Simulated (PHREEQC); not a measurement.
Make-up at 15 °C: 0.07 mol NH4Cl, 0.0034 mol Na2HPO4 and 0.086 mol NaCl per kg of water. Closed to the air; pH follows from the charge balance.

The numbers come from PHREEQC with the ion-association model, wateq4f.dat.

Each row changes one thing in this solution. No solid was allowed to form.

```csv
case,pH,ionic strength (mol/kgw),HPO4-2 (mol/kgw),H2PO4- (mol/kgw),NaHPO4- (mol/kgw),PO4-3 (mol/kgw),SI of Halite (NaCl)
as made,7.57,0.165,0.00271,0.000533,0.000158,1.50e-7,-3.66
NaCl replaced by NaAsO2 at the same molality,9.50,0.138,0.00318,7.60e-6,0.000196,1.41e-5,-3.99
Na2HPO4 from 0.0034 to 0.00306 mol/kgw,7.54,0.164,0.00242,0.000504,0.000140,1.26e-7,-3.66
NH4Cl from 0.07 to 0.035 mol/kgw,7.74,0.130,0.00282,0.000399,0.000178,2.09e-7,-3.75
NH4Cl left out,9.22,0.0958,0.00316,1.59e-5,0.000219,6.27e-6,-3.87
Na2HPO4 from 0.0034 to 0.0017 mol/kgw,7.40,0.160,0.00126,0.000366,7.15e-5,4.72e-8,-3.67
```

H3PO4, which wateq4f.dat lacks, is added to it with the constant of phreeqc.dat.
